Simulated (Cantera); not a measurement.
Cantera with NASA thermochemical tables; ideal gases at 1 bar, condensed phases pure. Values are per mole of reaction as written; species without (g) are pure solids or liquids, kept so even where they would boil at 1 bar. TiN: taken at fixed stoichiometry.

Task: Between 373 and 523 K, where is each reaction favourable under standard conditions?
- 3 TiCl₂ + N(g) ⇌ 2 TiCl₃ + TiN
- Cl(g) + TiCl₃(g) ⇌ TiCl₄

Result: 
- 3 TiCl₂ + N(g) ⇌ 2 TiCl₃ + TiN: ΔG° is -668 kJ at 373 K and -652 kJ at 523 K; it stays negative (K > 1). ΔH° is -707 kJ and ΔS° -105 J/K at 523 K.
- Cl(g) + TiCl₃(g) ⇌ TiCl₄: ΔG° is -301 kJ at 373 K and -269 kJ at 523 K; it stays negative (K > 1). ΔH° is -376 kJ and ΔS° -204 J/K at 523 K.
